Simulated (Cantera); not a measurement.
Input: 1 mol Al₂O₃, 0.18 mol MgCl₂, 0.22 mol O₂, a varied amount of MgO, equilibrated at 1950 K and 280000 Pa.

Points: n(MgO) (mol) = 0.23, 0.34, 0.44, 0.55, 0.66, 0.76, 0.87, 0.98, 1.1, 1.2, 1.3.

Cantera's Mixture.equilibrate('TP', solver="vcs", rtol=1e-11, max_steps=5000) on the NASA tables stopped like this:

```
3
   condensed (mol): MgAL2O4(s) 0.999
T = 1950 K  P = 280000 Pa  n(MgO) = 0.98 mol  gas = 0.3967 mol
   x: O2 5.009e-01  MgCL2 3.481e-01  CL 8.889e-02  CL2 6.014e-02  CLO 1.651e-03
   condensed (mol): MgAL2O4(s) 1  MgO(s) 0.02195
T = 1950 K  P = 280000 Pa  n(MgO) = 1.1 mol  gas = 0.3967 mol
   x: O2 5.009e-01  MgCL2 3.481e-01  CL 8.889e-02  CL2 6.014e-02  CLO 1.651e-03
   condensed (mol): MgAL2O4(s) 1  MgO(s) 0.142
T = 1950 K  P = 280000 Pa  n(MgO) = 1.2 mol  gas = 0.3967 mol
   x: O2 5.009e-01  MgCL2 3.481e-01  CL 8.889e-02  CL2 6.014e-02  CLO 1.651e-03
   condensed (mol): MgAL2O4(s) 1  MgO(s) 0.242

*******************************************************************************
CanteraError thrown by VCS_SOLVE::solve_tp_inner:
vcs_solve_TP: ERROR on step change wt[27:ALCL3(L)]: -6.938893903907228e-18 < 0.0
*******************************************************************************
```

**Question.** What got this run through?

**Answer.** This is not unique; one that fits is The failure is numerical, not chemical. The same input converged with solver="gibbs", rtol=1e-10, max_steps=50000, and the result passed a check of the equilibrium conditions:
```
T = 1950 K  P = 280000 Pa  n(MgO) = 0.23 mol  gas = 0.3655 mol
   x: O2 4.146e-01  CL2 2.746e-01  CL 1.899e-01  MgCL2 1.101e-01  ALCL3 7.469e-03  CLO 3.209e-03
   condensed (mol): AL2O3(a) 0.6289  MgAL2O4(s) 0.3698
T = 1950 K  P = 280000 Pa  n(MgO) = 0.34 mol  gas = 0.3655 mol
   x: O2 4.146e-01  CL2 2.746e-01  CL 1.899e-01  MgCL2 1.101e-01  ALCL3 7.469e-03  CLO 3.209e-03
   condensed (mol): AL2O3(a) 0.5189  MgAL2O4(s) 0.4798
T = 1950 K  P = 280000 Pa  n(MgO) = 0.44 mol  gas = 0.3655 mol
   x: O2 4.146e-01  CL2 2.746e-01  CL 1.899e-01  MgCL2 1.101e-01  ALCL3 7.469e-03  CLO 3.209e-03
   condensed (mol): AL2O3(a) 0.4189  MgAL2O4(s) 0.5798
T = 1950 K  P = 280000 Pa  n(MgO) = 0.55 mol  gas = 0.3655 mol
   x: O2 4.146e-01  CL2 2.746e-01  CL 1.899e-01  MgCL2 1.101e-01  ALCL3 7.469e-03  CLO 3.209e-03
   condensed (mol): AL2O3(a) 0.3089  MgAL2O4(s) 0.6898
T = 1950 K  P = 280000 Pa  n(MgO) = 0.66 mol  gas = 0.3655 mol
   x: O2 4.146e-01  CL2 2.746e-01  CL 1.899e-01  MgCL2 1.101e-01  ALCL3 7.469e-03  CLO 3.209e-03
   condensed (mol): AL2O3(a) 0.1989  MgAL2O4(s) 0.7998
T = 1950 K  P = 280000 Pa  n(MgO) = 0.76 mol  gas = 0.3655 mol
   x: O2 4.146e-01  CL2 2.746e-01  CL 1.899e-01  MgCL2 1.101e-01  ALCL3 7.469e-03  CLO 3.209e-03
   condensed (mol): AL2O3(a) 0.09887  MgAL2O4(s) 0.8998
T = 1950 K  P = 280000 Pa  n(MgO) = 0.87 mol  gas = 0.3694 mol
   x: O2 4.233e-01  CL2 2.491e-01  CL 1.809e-01  MgCL2 1.380e-01  ALCL3 5.378e-03  CLO 3.089e-03
   condensed (mol): MgAL2O4(s) 0.999
T = 1950 K  P = 280000 Pa  n(MgO) = 0.98 mol  gas = 0.3967 mol
   x: O2 5.009e-01  MgCL2 3.481e-01  CL 8.889e-02  CL2 6.014e-02  CLO 1.651e-03
   condensed (mol): MgAL2O4(s) 1  MgO(s) 0.02195
T = 1950 K  P = 280000 Pa  n(MgO) = 1.1 mol  gas = 0.3967 mol
   x: O2 5.009e-01  MgCL2 3.481e-01  CL 8.889e-02  CL2 6.014e-02  CLO 1.651e-03
   condensed (mol): MgAL2O4(s) 1  MgO(s) 0.142
T = 1950 K  P = 280000 Pa  n(MgO) = 1.2 mol  gas = 0.3967 mol
   x: O2 5.009e-01  MgCL2 3.481e-01  CL 8.889e-02  CL2 6.014e-02  CLO 1.651e-03
   condensed (mol): MgAL2O4(s) 1  MgO(s) 0.242
T = 1950 K  P = 280000 Pa  n(MgO) = 1.3 mol  gas = 0.3967 mol
   x: O2 5.009e-01  MgCL2 3.481e-01  CL 8.889e-02  CL2 6.014e-02  CLO 1.651e-03
   condensed (mol): MgAL2O4(s) 1  MgO(s) 0.342
```

The gas is ideal and each condensed phase is pure. Mutual solubility and eutectic melting of coexisting phases are not modelled. Condensed phases not in the tables: alloys, solid solutions and most ternary compounds.
